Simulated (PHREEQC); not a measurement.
Part of a PHREEQC output (ion-association model, phreeqc.dat) (species under 1e-09 mol/kgw left out):

```
Initial solution 1.

-----------------------------Solution composition------------------------------

	Elements           Molality       Moles

	B                 7.400e-04   7.400e-04
	C(4)              9.200e-03   9.200e-03
	K                 1.840e-02   1.840e-02
	Li                3.100e-03   3.100e-03

----------------------------Description of solution----------------------------

                                       pH  =  10.467      Charge balance
                                       pe  =   4.000
    Specific Conductance (µS/cm,  65°C)  = 6111
                        Density (g/cm³)  =   0.98177
                               Volume (L)  =   1.02001
                        Activity of water  =   0.999
                 Ionic strength (mol/kgw)  =   2.867e-02
                       Mass of water (kg)  =   1.000e+00
                 Total alkalinity (eq/kg)  =   2.150e-02
                       Total CO2 (mol/kg)  =   9.200e-03
                       Temperature (°C)  =  65.00
                  Electrical balance (eq)  =   1.978e-16
 Percent error, 100*(Cat-|An|)/(Cat+|An|)  =   0.00
                               Iterations  =   9
                                  Total H  = 1.110204e+02
                                  Total O  = 5.554045e+01

----------------------------Distribution of species----------------------------

                                               Log       Log       Log    mole V
   Species          Molality    Activity  Molality  Activity     Gamma  cm³/mol

   OH-             4.410e-03   3.685e-03    -2.356    -2.434    -0.078     -3.86
   H2O             5.551e+01   9.994e-01     1.744    -0.000     0.000     18.37
B             7.400e-04
   H2BO3-          7.212e-04   6.066e-04    -3.142    -3.217    -0.075     (0)
   H3BO3           1.875e-05   1.888e-05    -4.727    -4.724     0.003     41.26
C(4)          9.200e-03
   CO3-2           7.169e-03   3.710e-03    -2.145    -2.431    -0.286     -6.05
   HCO3-           2.031e-03   1.722e-03    -2.692    -2.764    -0.072     26.00
   CO2             1.158e-07   1.166e-07    -6.936    -6.933     0.003     36.47
K             1.840e-02
   K+              1.840e-02   1.539e-02    -1.735    -1.813    -0.078      9.94
Li            3.100e-03
   Li+             3.100e-03   2.640e-03    -2.509    -2.578    -0.070     -2.12

------------------------------Saturation indices-------------------------------

  Phase               SI** log IAP   log K(338 K,   1 atm)

  CO2(g)           -5.12     -6.93   -1.82  CO2
  H2(g)           -29.10    -32.24   -3.14  H2
  H2O(g)           -0.61     -0.00    0.61  H2O
  O2(g)           -13.45    -16.52   -3.08  O2

**For a gas, SI = log10(fugacity). Fugacity = pressure * phi / 1 atm.
  For ideal gases, phi = 1.
```

Task: What share of the C does its main species hold, and what mean charge does dissolved C carry?

Result: CO3-2 holds 78 % of the C; over all its species the charge per C is -1.78.

No solid was allowed to form. Species that the database lacks are ignored. Away from 25 °C the constants follow the database's enthalpies or fits; those with neither stay at their 25 °C values. Rows of some solids may be left out of the saturation table. The pe isn't typed and stays at its default of 4, so the indices of metals, sulfur and redox gases mean little. Solids whose constants lack an enthalpy keep their 25 °C log K in the table.
